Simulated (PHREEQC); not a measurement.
PHREEQC input (ion-association model, wateq4f.dat):

```
SOLUTION 1
  temp 25
  units mol/kgw
  pH 7 charge
  S(-2) 0.0048
  Cl 0.036093
  Na 9.3e-05
  Fe(2) 0.018
END
```

Output:

```
Initial solution 1.

-----------------------------Solution composition------------------------------

	Elements           Molality       Moles

	Cl                3.609e-02   3.609e-02
	Fe(2)             1.800e-02   1.800e-02
	Na                9.300e-05   9.300e-05
	S(-2)             4.800e-03   4.800e-03

----------------------------Description of solution----------------------------

                                       pH  =   3.812      Charge balance
                                       pe  =   4.000
                        Activity of water  =   0.999
                 Ionic strength (mol/kgw)  =   5.320e-02
                       Mass of water (kg)  =   1.000e+00
                 Total alkalinity (eq/kg)  =  -9.217e-13
                       Temperature (°C)  =  25.00
                  Electrical balance (eq)  =   9.233e-13
 Percent error, 100*(Cat-|An|)/(Cat+|An|)  =   0.00
                               Iterations  =  10
                                  Total H  = 1.110220e+02
                                  Total O  = 5.550622e+01

----------------------------Distribution of species----------------------------

                                               Log       Log       Log    mole V
   Species          Molality    Activity  Molality  Activity     Gamma  cm³/mol

   H+              1.809e-04   1.540e-04    -3.742    -3.812    -0.070      0.00
   OH-             8.044e-11   6.493e-11   -10.095   -10.188    -0.093     (0)
   H2O             5.551e+01   9.990e-01     1.744    -0.000     0.000     18.07
Cl            3.609e-02
   Cl-             3.569e-02   2.886e-02    -1.447    -1.540    -0.092     (0)
   FeCl+           4.031e-04   3.312e-04    -3.395    -3.480    -0.085     (0)
Fe(2)         1.800e-02
   Fe+2            1.751e-02   8.313e-03    -1.757    -2.080    -0.323     (0)
   FeCl+           4.031e-04   3.312e-04    -3.395    -3.480    -0.085     (0)
   Fe(HS)2         8.824e-05   8.933e-05    -4.054    -4.049     0.005     (0)
   Fe(HS)3-        4.131e-08   3.378e-08    -7.384    -7.471    -0.087     (0)
   FeOH+           2.075e-08   1.705e-08    -7.683    -7.768    -0.085     (0)
   Fe(OH)2         9.299e-16   9.413e-16   -15.032   -15.026     0.005     (0)
   Fe(OH)3-        2.761e-22   2.268e-22   -21.559   -21.644    -0.085     (0)
H(0)          3.318e-19
   H2              1.659e-19   1.679e-19   -18.780   -18.775     0.005     (0)
Na            9.300e-05
   Na+             9.300e-05   7.624e-05    -4.032    -4.118    -0.086     (0)
O(0)          0.000e+00
   O2              0.000e+00   0.000e+00   -54.836   -54.831     0.005     (0)
S(-2)         4.800e-03
   H2S             4.619e-03   4.676e-03    -2.335    -2.330     0.005     (0)
   Fe(HS)2         8.824e-05   8.933e-05    -4.054    -4.049     0.005     (0)
   HS-             4.301e-06   3.472e-06    -5.366    -5.459    -0.093     (0)
   Fe(HS)3-        4.131e-08   3.378e-08    -7.384    -7.471    -0.087     (0)
   S-2             5.975e-15   2.723e-15   -14.224   -14.565    -0.341     (0)

------------------------------Saturation indices-------------------------------

  Phase               SI** log IAP   log K(298 K,   1 atm)

  FeS(ppt)          0.19     -3.73   -3.92  FeS
  H2(g)           -15.62    -18.77   -3.15  H2
  H2O(g)           -1.51     -0.00    1.51  H2O
  H2S(g)           -1.33     -2.33   -1.00  H2S
  Halite           -7.24     -5.66    1.58  NaCl
  Mackinawite       0.92     -3.73   -4.65  FeS
  O2(g)           -51.94    -54.83   -2.89  O2
  Pyrite           21.10      2.63  -18.48  FeS2
  Sulfur            8.46     -6.56  -15.03  S

**For a gas, SI = log10(fugacity). Fugacity = pressure * phi / 1 atm.
  For ideal gases, phi = 1.
```

This is a speciation only: nothing precipitates in the calculation. The solution is supersaturated, for example in Mackinawite, FeS(ppt), so a real one may precipitate; this is no full list. The polysulfide entries of wateq4f.dat were taken out for this run. Rows of some solids may be left out of the saturation table. The pe isn't typed and stays at its default of 4, so the indices of metals, sulfur and redox gases mean little.
